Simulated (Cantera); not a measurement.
Input: 1 mol CHF₃, 0.024 mol CH₄, equilibrated at 0.720 bar.

These are equilibrium values from Cantera (NASA tables, ideal gas, pure condensed phases), not measurements of a reactor. Candidate condensed phases: C, C₆H₆, C₇H₈, C₈H₁₈; 110 gas species. Ions and electrons are included (thermal ionisation). Gases not in the tables: C₂F₆ and larger saturated fluorocarbons. Rates play no part. All values below are at 2000 K.

Base state: HF 0.694, CF₄ 0.297, CF₂ 0.00716, CF₃ 0.00127, F 0.00107, CHF₃ 3.41e-5 (mole fractions); condensed: C(graphite).

### Question
What changes in the equilibrium state with this change: CHF₃ replaced by CH₃Cl?

### Answer
| species | before | after |
|---|---|---|
| H₂ | 2.63e-7 | 0.510 |
| HCl | 0 | 0.487 |
| H | 9.82e-7 | 0.00137 |
| HF | 0.694 | 0 |
| CF₄ | 0.297 | 0 |
| CF₂ | 0.00716 | 0 |
| CF₃ | 0.00127 | 0 |
| F | 0.00107 | 0 |
| C(graphite), mol | 0.542 | 1.02 |
